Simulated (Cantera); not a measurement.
A perfectly stirred reactor is fed with C2H4 : O2 : N2 = 1 : 1.67 : 13.5 (molar parts), equivalence ratio 1.8, at 278 Torr; it is adiabatic with a 348 K inlet, and is followed from long to short residence time, starting on the burning branch (τ in s: 0.11, 0.055, 0.027, 0.013, 0.0063, 0.0031, 0.0015, 0.00072, 0.00035, 0.00017, 8.2e-05, 4e-05).

Cantera simulation using GRI-Mech 3.0 (53 species, 325 reactions); the numbers are that mechanism's predictions, not measurements. GRI-Mech 3.0 was tuned for natural gas; its chemistry of ethylene as a main component is partial and can be far from experiment.

Q: What does this change do: inlet temperature 348 to 550 K?

A: 
| quantity | before | after |
|---|---|---|
| blow-out, bracketed by the residence times tried | burning at 13.0 ms, out at 6.30 ms | burning at 1.50 ms, out at 0.720 ms |
| x(C2H4) at τ = 0.110 s | 0.000919 | 0.000231 |
| x(O2) at τ = 0.110 s | 0.00246 | 0.000950 |
| x(O) at τ = 0.110 s | 8.50e-7 | 8.43e-7 |
| x(CH2) at τ = 0.110 s | 1.04e-6 | 1.83e-6 |
| x(H2) at τ = 0.110 s | 0.0380 | 0.0415 |
| x(C2H4) at τ = 1.50 ms | 0.0618 | 0.0187 |
| x(O2) at τ = 1.50 ms | 0.103 | 0.0352 |
| x(O) at τ = 1.50 ms | <1e-12 | 1.70e-5 |
| x(CH2) at τ = 1.50 ms | <1e-12 | 2.80e-6 |
| x(H2) at τ = 1.50 ms | <1e-12 | 0.0225 |

Q: What does this change do: C2H4 1 to 0.7 parts?

A: 
| quantity | before | after |
|---|---|---|
| blow-out, bracketed by the residence times tried | burning at 13.0 ms, out at 6.30 ms | burning at 1.50 ms, out at 0.720 ms |
| x(C2H4) at τ = 0.110 s | 0.000919 | 1.39e-5 |
| x(O2) at τ = 0.110 s | 0.00246 | 0.000252 |
| x(O) at τ = 0.110 s | 8.50e-7 | 5.22e-5 |
| x(CH2) at τ = 0.110 s | 1.04e-6 | 3.82e-7 |
| x(H2) at τ = 0.110 s | 0.0380 | 0.0161 |
| x(C2H4) at τ = 1.50 ms | 0.0618 | 0.000671 |
| x(O2) at τ = 1.50 ms | 0.103 | 0.00849 |
| x(O) at τ = 1.50 ms | <1e-12 | 0.000403 |
| x(CH2) at τ = 1.50 ms | <1e-12 | 7.47e-6 |
| x(H2) at τ = 1.50 ms | <1e-12 | 0.0144 |
